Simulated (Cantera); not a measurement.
Source: NASA polynomial tables (part measured, part estimated), evaluated in Cantera. Values are per mole of reaction as written; species without (g) are pure solids or liquids, kept so even where they would boil at 1 bar.

Li₃N + O(g) ⇌ NO(g) + 3 Li, with ΔH° = 6.7 kJ and ΔS° = 74.4 J/K at 300 K.

**Question.** How far is the shortcut ΔG° ≈ ΔH°(300 K) − T·ΔS°(300 K) from the full temperature-dependent value at 873, 923, 973, 1023, 1073 K?

**Answer.** 
| T (K) | shortcut (kJ) | full (kJ) | difference (kJ) | difference in log10 K | condensed phases |
|---|---|---|---|---|---|
| 873 | -58.3 | -66.9 | 8.6 | -0.51 | Li₃N(s), Li(l) |
| 923 | -62.0 | -71.3 | 9.2 | -0.52 | Li₃N(s), Li(l) |
| 973 | -65.8 | -75.6 | 9.8 | -0.53 | Li₃N(s), Li(l) |
| 1023 | -69.5 | -79.8 | 10.3 | -0.53 | Li₃N(s), Li(l) |
| 1073 | -73.2 | -83.9 | 10.7 | -0.52 | Li₃N(s), Li(l) |
The shortcut ignores heat capacities and the phase changes listed.
